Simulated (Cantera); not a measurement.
An isothermal, constant-pressure homogeneous reactor starts with C2H6 : O2 : N2 = 0.015 : 0.0094 : 1 (molar parts), equivalence ratio 5.6, at 1600 K and 578 Torr.

Detailed kinetics in Cantera: GRI-Mech 3.0 (53 species, 325 reactions). GRI-Mech 3.0 stops at C3 and has no aromatics, soot or wall deposition, so with more carbon than oxygen in the feed, carbon stays in small species such as C2H2 where larger ones or solid carbon would form.

One state of this run: x C2H6 = 3.01e-7; x O2 = 1.08e-12; x NO2 = <1e-12; x C2H4 = 2.03e-5; x CH2 = 5.53e-9. x: mole fraction; the columns are a selection and need not sum to one.

Problem. Which value of t (s) does it belong to?
A) 6.00
B) 0.00375
C) 0.0128
D) 0.513

Solution. D, 0.513
